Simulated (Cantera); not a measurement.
Thermodynamics of titanium nitride, carbide and oxide coatings, feed Ti + C₃H₈ + N₂

Feed: 1 mol Ti, 0.16 mol C₃H₈, 57 mol N₂, at 0.188 Torr.

Equilibrium computed with Cantera from the NASA thermochemical tables; the gas is ideal and each condensed phase is pure. Candidate condensed phases: C, C₆H₆, C₇H₈, C₈H₁₈, Ti, TiC, TiN; 93 gas species. Mutual solubility and eutectic melting of coexisting phases are not modelled. TiN, TiC: taken at fixed stoichiometry. Condensed phases not in the tables: solid solutions among these carbides, nitrides and lower oxides. The numbers say what is thermodynamically allowed, not how fast it happens.

From 1000 K to 1300 K the condensed part is C(graphite) + TiN(s). From 1450 K to 2050 K the condensed part is TiC(s) + TiN(s). At 2200 K the condensed part is TiC(s).

| T (K) | x N₂ | x H | x H₂ | x Ti | x HCN | x CN | n C(graphite) | n TiN(s) | n TiC(s) |
|---|---|---|---|---|---|---|---|---|---|
| 1000 | 0.989 | 1.52e-8 | 0.0112 | <1e-12 | 5.46e-7 | <1e-12 | 0.480 | 1.00 | 0 |
| 1150 | 0.989 | 4.99e-7 | 0.0112 | <1e-12 | 4.40e-6 | <1e-12 | 0.480 | 1.00 | 0 |
| 1300 | 0.989 | 7.40e-6 | 0.0112 | <1e-12 | 2.18e-5 | 2.59e-11 | 0.479 | 1.00 | 0 |
| 1450 | 0.989 | 6.31e-5 | 0.0111 | 4.55e-12 | 2.03e-5 | 4.52e-10 | 0 | 0.521 | 0.479 |
| 1600 | 0.989 | 0.000360 | 0.0110 | 2.21e-9 | 1.79e-5 | 4.28e-9 | 0 | 0.521 | 0.479 |
| 1750 | 0.988 | 0.00150 | 0.0104 | 3.67e-7 | 1.58e-5 | 2.76e-8 | 0 | 0.521 | 0.479 |
| 1900 | 0.986 | 0.00470 | 0.00877 | 2.68e-5 | 1.34e-5 | 1.33e-7 | 0 | 0.519 | 0.479 |
| 2050 | 0.982 | 0.0108 | 0.00567 | 0.00103 | 1.01e-5 | 5.09e-7 | 0 | 0.461 | 0.479 |
| 2200 | 0.972 | 0.0172 | 0.00232 | 0.00889 | 1.65e-5 | 4.34e-6 | 0 | 0 | 0.479 |
x: gas mole fraction; n: condensed amount in mol.
